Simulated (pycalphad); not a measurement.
CALPHAD calculation (pycalphad, COST 507 light-alloy database (1999)), 1 atm. These are 1990s assessments: newer ones move some temperatures and phases. Phase fractions are per mole of atoms.

Task: Give the equilibrium state of Al-2.66N (wt.%) at 977 °C.

Result: liquid, fraction 0.901, with 0.03 N wt.%; ALN, fraction 0.099, with 34.2 N wt.%.

Task: Give the equilibrium state of Al-2.66N (wt.%) at 602 °C.

Result: 
```
T = 875.00 K, P = 101325 Pa, N = 1 mol of atoms
G = -48443 J/mol, H = -113 J/mol, S = 55.23 J/(mol K)  (SER reference)
chemical potentials (J/mol): Al -34404, N -315183
phase             fraction      x(Al)       x(N)
FCC_A1              0.9000     1.0000      1e-14
ALN                 0.1000     0.5000     0.5000
```

Database names, with the compositions (at.%) that they take in these runs: ALN: Al 50 N 50. FCC_A1 is fcc.
